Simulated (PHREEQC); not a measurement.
Solution (66 °C): 100 mmol/kgw KCl and 3.4 mmol/kgw Sr(NO3)2. Closed to the air; pH follows from the charge balance.

All values are PHREEQC results (ion-association model, wateq4f.dat), not measurements.

Each row changes one thing in this solution. This is a speciation only: nothing precipitates in the calculation.

| case | pH | ionic strength (mol/kgw) |
|---|---|---|
| as made | 6.43 | 0.110 |
| KCl replaced by KNO3 at the same molality | 6.43 | 0.110 |
| 0.11 mol/kgw Cd(NO3)2 added | 5.15 | 0.319 |
| 0.012 mol/kgw H2SO4 added | 1.85 | 0.129 |
| diluted 5-fold with water | 6.44 | 0.0220 |
| KCl left out | 6.45 | 0.0102 |
| temperature from 66 to 45 °C | 6.68 | 0.110 |

Some of these states are supersaturated (in Celestite, for instance). At this temperature some constants are extrapolated from 25 °C, and those without enthalpy data are left unchanged.
